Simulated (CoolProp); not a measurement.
The fluid at 293.15 K and 0.00574 MPa is compressed adiabatically to 0.0143 MPa with isentropic efficiency 0.85. The same conditions are run with several fluids, on thermodynamics alone (safety and materials aside).

The numbers come from the reference Helmholtz-energy equation of state of each fluid (n-perfluorohexane: Gao 2022; hydrogen chloride: Thol 2018; acetone: Lemmon 2006; R11: Jacobsen 1992; nitrous oxide: Lemmon 2006) in CoolProp.

Task: Rank n-perfluorohexane, hydrogen chloride, acetone, R11, nitrous oxide by work (kJ/kg), highest first.

Result: hydrogen chloride (82.0), nitrous oxide (65.6), acetone (47.1), R11 (19.9), n-perfluorohexane (7.79)

```csv
fluid,final temperature (K),final density (kg/m³)
n-perfluorohexane,302.9,1.94
hydrogen chloride,395.8,0.159
acetone,329.1,0.306
R11,327.6,0.724
nitrous oxide,365.5,0.207
```
